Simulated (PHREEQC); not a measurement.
Part of a PHREEQC output (ion-association model, wateq4f.dat) (species under 1e-09 mol/kgw left out):

```
Initial solution 1.

-----------------------------Solution composition------------------------------

	Elements           Molality       Moles

	Al                5.200e-03   5.200e-03
	As(5)             2.200e-05   2.200e-05
	C(4)              2.000e-02   2.000e-02
	Na                2.000e-02   2.000e-02
	S(6)              7.800e-03   7.800e-03

----------------------------Description of solution----------------------------

                                       pH  =   6.387      Charge balance
                                       pe  =   4.000
                        Activity of water  =   0.999
                 Ionic strength (mol/kgw)  =   3.301e-02
                       Mass of water (kg)  =   1.000e+00
                 Total alkalinity (eq/kg)  =   1.998e-02
                       Total CO2 (mol/kg)  =   2.000e-02
                       Temperature (°C)  =   9.60
                  Electrical balance (eq)  =   2.220e-16
 Percent error, 100*(Cat-|An|)/(Cat+|An|)  =   0.00
                               Iterations  =   9
                                  Total H  = 1.110324e+02
                                  Total O  = 5.559748e+01

----------------------------Distribution of species----------------------------

                                               Log       Log       Log    mole V
   Species          Molality    Activity  Molality  Activity     Gamma  cm³/mol

   H+              4.696e-07   4.100e-07    -6.328    -6.387    -0.059      0.00
   OH-             8.173e-09   6.879e-09    -8.088    -8.162    -0.075     (0)
   H2O             5.551e+01   9.991e-01     1.744    -0.000     0.000     18.02
Al            5.200e-03
   Al(OH)2+        2.351e-03   2.008e-03    -2.629    -2.697    -0.068     (0)
   Al(OH)4-        9.645e-04   8.183e-04    -3.016    -3.087    -0.071     (0)
   AlOH+2          8.645e-04   4.600e-04    -3.063    -3.337    -0.274     (0)
   AlSO4+          5.758e-04   4.885e-04    -3.240    -3.311    -0.071     (0)
   Al(OH)3         2.028e-04   2.044e-04    -3.693    -3.690     0.003     (0)
   Al+3            1.817e-04   5.355e-05    -3.741    -4.271    -0.531     (0)
   Al(SO4)2-       6.013e-05   5.101e-05    -4.221    -4.292    -0.071     (0)
As(5)         2.200e-05
   H2AsO4-         1.749e-05   1.483e-05    -4.757    -4.829    -0.072     (0)
   HAsO4-2         4.508e-06   2.332e-06    -5.346    -5.632    -0.286     (0)
   H3AsO4          1.031e-09   1.039e-09    -8.987    -8.983     0.003     (0)
C(4)          2.000e-02
   CO2             1.006e-02   1.014e-02    -1.997    -1.994     0.003     (0)
   HCO3-           9.861e-03   8.422e-03    -2.006    -2.075    -0.068     (0)
   NaHCO3          7.833e-05   7.893e-05    -4.106    -4.103     0.003     (0)
   CO3-2           1.241e-06   6.602e-07    -5.906    -6.180    -0.274     (0)
   NaCO3-          1.058e-07   9.032e-08    -6.976    -7.044    -0.068     (0)
Na            2.000e-02
   Na+             1.961e-02   1.667e-02    -1.708    -1.778    -0.071     (0)
   NaSO4-          3.142e-04   2.683e-04    -3.503    -3.571    -0.068     (0)
   NaHCO3          7.833e-05   7.893e-05    -4.106    -4.103     0.003     (0)
   NaCO3-          1.058e-07   9.032e-08    -6.976    -7.044    -0.068     (0)
S(6)          7.800e-03
   SO4-2           6.790e-03   3.561e-03    -2.168    -2.448    -0.280     (0)
   AlSO4+          5.758e-04   4.885e-04    -3.240    -3.311    -0.071     (0)
   NaSO4-          3.142e-04   2.683e-04    -3.503    -3.571    -0.068     (0)
   Al(SO4)2-       6.013e-05   5.101e-05    -4.221    -4.292    -0.071     (0)
   HSO4-           1.223e-07   1.038e-07    -6.913    -6.984    -0.071     (0)

------------------------------Saturation indices-------------------------------

  Phase               SI** log IAP   log K(282 K,   1 atm)

  Al(OH)3(a)        3.03     14.89   11.86  Al(OH)3
  AlAsO4:2H2O       0.50    -15.34  -15.84  AlAsO4:2H2O
  As2O5(cr)       -26.50    -17.97    8.53  As2O5
  Basaluminite     21.63     44.33   22.70  Al4(OH)10SO4
  Boehmite          5.18     14.89    9.71  AlOOH
  CO2(g)           -0.73     -1.99   -1.26  CO2
  Diaspore          7.03     14.89    7.86  AlOOH
  Gibbsite          5.87     14.89    9.02  Al(OH)3
  H2(g)           -20.77    -23.85   -3.08  H2
  H2O(g)           -1.93     -0.00    1.93  H2O
  Jurbanite         2.90     -0.33   -3.23  AlOHSO4
  Mirabilite       -4.14     -6.01   -1.87  Na2SO4:10H2O
  Nahcolite        -3.16     -3.85   -0.70  NaHCO3
  Natron           -7.80     -9.74   -1.94  Na2CO3:10H2O
  O2(g)           -47.15    -49.91   -2.76  O2
  Thenardite       -5.85     -6.00   -0.16  Na2SO4
  Thermonatrite    -9.97     -9.74    0.24  Na2CO3:H2O
  Trona           -13.51    -13.59   -0.08  NaHCO3:Na2CO3:2H2O

**For a gas, SI = log10(fugacity). Fugacity = pressure * phi / 1 atm.
  For ideal gases, phi = 1.
```

Task: What share of the S does its main species hold, and what mean charge does dissolved S carry?

Result: SO4-2 holds 87 % of the S; over all its species the charge per S is -1.72.

No solid was allowed to form. The solution is supersaturated, for example in Al(OH)3(a), Boehmite (slow to form), so a real one may precipitate; this is no full list. The constant of AlAsO4:2H2O wasn't checked at its source and may be off. Away from 25 °C the constants follow the database's enthalpies or fits; those with neither stay at their 25 °C values. Rows of some solids may be left out of the saturation table. The pe isn't typed and stays at its default of 4, so the indices of metals, sulfur and redox gases mean little. Solids whose constants lack an enthalpy keep their 25 °C log K in the table.
